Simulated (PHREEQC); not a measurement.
PHREEQC input (ion-association model, wateq4f.dat):

```
SOLUTION 1
  temp 13
  units mmol/kgw
  pH 7 charge
  Br 25
  Li 25
  N(5) 45
  Fe(3) 15
END
```

Output (species under 1e-10 mol/kgw left out):

```
Initial solution 1.

-----------------------------Solution composition------------------------------

	Elements           Molality       Moles

	Br                2.500e-02   2.500e-02
	Fe(3)             1.500e-02   1.500e-02
	Li                2.500e-02   2.500e-02
	N(5)              4.500e-02   4.500e-02

----------------------------Description of solution----------------------------

                                       pH  =   2.251      Charge balance
                                       pe  =   4.000
                        Activity of water  =   0.998
                 Ionic strength (mol/kgw)  =   1.108e-01
                       Mass of water (kg)  =   1.000e+00
                 Total alkalinity (eq/kg)  =  -3.000e-02
                       Temperature (°C)  =  13.00
                  Electrical balance (eq)  =   9.360e-15
 Percent error, 100*(Cat-|An|)/(Cat+|An|)  =   0.00
                               Iterations  =  10
                                  Total H  = 1.110261e+02
                                  Total O  = 5.564803e+01

----------------------------Distribution of species----------------------------

                                               Log       Log       Log    mole V
   Species          Molality    Activity  Molality  Activity     Gamma  cm³/mol

   H+              6.811e-03   5.612e-03    -2.167    -2.251    -0.084      0.00
   H2O             5.551e+01   9.981e-01     1.744    -0.001     0.000     18.03
Br            2.500e-02
   Br-             2.500e-02   1.948e-02    -1.602    -1.710    -0.108     (0)
Fe(3)         1.500e-02
   Fe+3            8.535e-03   1.493e-03    -2.069    -2.826    -0.757     (0)
   FeOH+2          2.217e-03   8.210e-04    -2.654    -3.086    -0.431     (0)
   Fe2(OH)2+4      1.642e-03   3.041e-05    -2.785    -4.517    -1.732     (0)
   Fe3(OH)4+5      3.085e-04   6.061e-07    -3.511    -6.217    -2.707     (0)
   Fe(OH)2+        3.831e-05   3.009e-05    -4.417    -4.522    -0.105     (0)
   Fe(OH)3         3.897e-10   3.998e-10    -9.409    -9.398     0.011     (0)
Li            2.500e-02
   Li+             2.500e-02   1.982e-02    -1.602    -1.703    -0.101     (0)
N(5)          4.500e-02
   NO3-            4.500e-02   3.370e-02    -1.347    -1.472    -0.126     (0)

------------------------------Saturation indices-------------------------------

  Phase               SI** log IAP   log K(286 K,   1 atm)

  Fe(OH)3(a)       -0.97      3.92    4.89  Fe(OH)3
  Goethite          4.48      3.92   -0.55  FeOOH
  H2(g)           -12.50    -15.60   -3.10  H2
  H2O(g)           -1.83     -0.00    1.83  H2O
  Hematite         10.91      7.85   -3.06  Fe2O3
  Maghemite         1.46      7.85    6.39  Fe2O3
  O2(g)           -62.43    -65.22   -2.79  O2

**For a gas, SI = log10(fugacity). Fugacity = pressure * phi / 1 atm.
  For ideal gases, phi = 1.
```

No solid was allowed to form. The solution is supersaturated, for example in Hematite (slow to form), Goethite (slow to form), so a real one may precipitate; this is no full list. At this temperature some constants are extrapolated from 25 °C, and those without enthalpy data are left unchanged. Rows of some solids may be left out of the saturation table. The pe isn't typed and stays at its default of 4, so the indices of metals, sulfur and redox gases mean little. Solids whose constants lack an enthalpy keep their 25 °C log K in the table.
